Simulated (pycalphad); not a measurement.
# Phase fields of B-Hf as a text map

Source of the numbers: pycalphad with the COST 507 light-alloy database (1999); pressure 1 atm. The database dates from 1999; later assessments differ in places, in temperatures and in the compounds included. Diffusion is slow at the low end, where real alloys seldom reach equilibrium.

Columns run from 0.2 at.% Hf, then 2 to 98 at.% in steps of 2, to 99.8 at.%; rows are temperatures in K.

```
 3730 aaaaaaaaaaaaaaaaaaaaaaaaaaaaaaaaaaaaaaaaaaaaaaaaaaa
 3617 aaaaaaaaaaaaaabbbbbbaaaaaaaaaaaaaaaaaaaaaaaaaaaaaaa
 3503 aaaaaaaaaaabbbbbbbbbbbbbaaaaaaaaaaaaaaaaaaaaaaaaaaa
 3390 aaaaaaaaabbbbbbbbbbbbbbbbbaaaaaaaaaaaaaaaaaaaaaaaaa
 3277 aaaaaaaabbbbbbbbbbbbbbbbbbbbaaaaaaaaaaaaaaaaaaaaaaa
 3163 aaaaaabbbbbbbbbbbbbbbbbbbbbbbbaaaaaaaaaaaaaaaaaaaaa
 3050 aaaaabbbbbbbbbbbbbbbbbbbbbbbbbbaaaaaaaaaaaaaaaaaaaa
 2937 aaaabbbbbbbbbbbbbbbbbbbbbbbbbbbbbaaaaaaaaaaaaaaaaaa
 2823 aaabbbbbbbbbbbbbbbbbbbbbbbbbbbbbbbaaaaaaaaaaaaaaaaa
 2710 aaabbbbbbbbbbbbbbbbbbbbbbbbbbbbbbbbaaaaaaaaaaaaaaaa
 2597 aabbbbbbbbbbbbbbbbbbbbbbbbbbbbbbbbbbbaaaaaaaaaaaaaa
 2483 abbbbbbbbbbbbbbbbbbbbbbbbbbbbbbbbbbbbbaaaaaaaaaaaac
 2370 abbbbbbbbbbbbbbbbdddddddd?eeeeeeeeeeeeeeaaaaaaacccf
 2257 gggggggggggggggggdddddddd?eeeeeeeeeeeeeeeaaaacccccf
 2143 gggggggggggggggggdddddddd?hhhhhhhhhhhhhhhhhhhhhhhhf
 2030 gggggggggggggggggdddddddd?iiiiiiiiiiiiiiiiiiiiiiiij
 1917 gggggggggggggggggdddddddd?iiiiiiiiiiiiiiiiiiiiiiiik
 1803 gggggggggggggggggdddddddd?iiiiiiiiiiiiiiiiiiiiiiiik
 1690 gggggggggggggggggdddddddd?iiiiiiiiiiiiiiiiiiiiiiiik
 1577 gggggggggggggggggdddddddd?iiiiiiiiiiiiiiiiiiiiiiiik
 1463 gggggggggggggggggdddddddd?iiiiiiiiiiiiiiiiiiiiiiiik
 1350 gggggggggggggggggdddddddd?iiiiiiiiiiiiiiiiiiiiiiiii
 1237 gggggggggggggggggdddddddd?iiiiiiiiiiiiiiiiiiiiiiii?
 1123 gggggggggggggggggdddddddd?iiiiiiiiiiiiiiiiiiiiiiiii
 1010 gggggggggggggggggdddddddd?iiiiiiiiiiiiiiiiiiiiiiiii
  897 gggggggggggggggggdddddddd?iiiiiiiiiiiiiiiiiiiiiiiii
  783 gggggggggggggggggdddddddd?iiiiiiiiiiiiiiiiiiiiiiiii
  670 gggggggggggggggggdddddddd?iiiiiiiiiiiiiiiiiiiiiiiii
  557 gggggggggggggggggdddddddd?iiiiiiiiiiiiiiiiiiiiiiiii
```

Key: a = LIQUID; b = B2M + LIQUID; c = BCC_A2 + LIQUID; d = B2M + BM; e = BM + LIQUID; f = BCC_A2; g = B2M + BETA_RHOMBO_B; h = BCC_A2 + BM; i = BM + HCP_A3; j = BCC_A2 + HCP_A3; k = HCP_A3.

Database names, with the compositions (at.%) that they take in these runs: B2M: B 67 Hf 33; BM: B 50 Hf 50. BCC_A2 is bcc; HCP_A3 is hcp; BETA_RHOMBO_B is β-boron.
